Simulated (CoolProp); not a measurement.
Vapour-liquid equilibrium of R134a (1) + CF3OCH3 (HFE-143m) (2) at 20.3 bar; x and y are mole fractions of (1).

Model: multi-fluid Helmholtz-energy mixture model, Tillner-Roth 1994 and Akasaka 2012; pair parameters Bell 2016, in CoolProp.

Question: Give the bubble temperature and the first vapour's composition at x = 0.2, 0.5, 0.875. Is there an azeotrope?

Answer: x = 0.2: 73.7 °C, y = 0.219; x = 0.5: 71.2 °C, y = 0.524; x = 0.875: 68.8 °C, y = 0.883. No azeotrope shows between x = 0.05 and 0.95.

Pair parameters are fitted to limited data, so mixtures are less certain than the pure fluids.
